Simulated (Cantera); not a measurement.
A freely propagating, adiabatic, planar premixed flame of CH4 : O2 : N2 = 1 : 1.67 : 5.17 (molar parts), unburnt at 475 K and 100.0 Torr; mixture-averaged transport, grid criteria slope 0.08 and curve 0.16, no radiation.

Model: GRI-Mech 3.0 (53 species, 325 reactions), integrated in Cantera. Burning velocities carry a grid error of a few per cent, more on coarse grids.

x: mole fraction of selected species; z is measured from the peak of heat release.

```
z (mm)  T (K)  u (m/s)     x CH4     x O2   x H2O2     x CO    x CH2O  x C2H6
------  -----  -------  --------  -------  -------  -------  --------  ------
-5.50     475     1.44     0.127    0.213    <1e-8  3.40e-7   1.80e-8   <1e-8
-3.67     476     1.45     0.127    0.212  7.26e-8  9.75e-6   6.71e-7       …
-2.75     480     1.47     0.126    0.211  5.19e-7  8.63e-5   5.70e-6       …
-1.83     540     1.67     0.121    0.206  2.46e-6  0.00152   6.31e-5       …
-0.917    985     3.12    0.0871    0.170  3.10e-6   0.0191  0.000637       …
-0.458   1431     4.62    0.0477    0.121  3.10e-6   0.0453   0.00131       …
0        1831     6.00    0.0134   0.0671  1.31e-6   0.0729  0.000968       …
0.458    2021     6.65   0.00171   0.0329  2.56e-7   0.0816  0.000276       …
0.917    2068     6.79  0.000124   0.0183  4.99e-8   0.0765   3.17e-5   <1e-8
1.83     2086     6.83   4.71e-7   0.0111  3.59e-8   0.0664   1.51e-7   <1e-8
3.67     2100     6.85     <1e-8  0.00940  3.37e-8   0.0606     <1e-8   <1e-8
7.33     2116     6.89     <1e-8  0.00884  3.17e-8   0.0595     <1e-8   <1e-8
14.7     2143     6.96     <1e-8  0.00815  2.90e-8   0.0592     <1e-8   <1e-8
```

Complete the blanks.


- -3.67, x C2H6: 2.70e-7
- -2.75, x C2H6: 3.57e-6
- -1.83, x C2H6: 0.000106
- -0.917, x C2H6: 0.00151
- -0.458, x C2H6: 0.00118
- 0, x C2H6: 0.000107
- 0.458, x C2H6: 1.20e-6
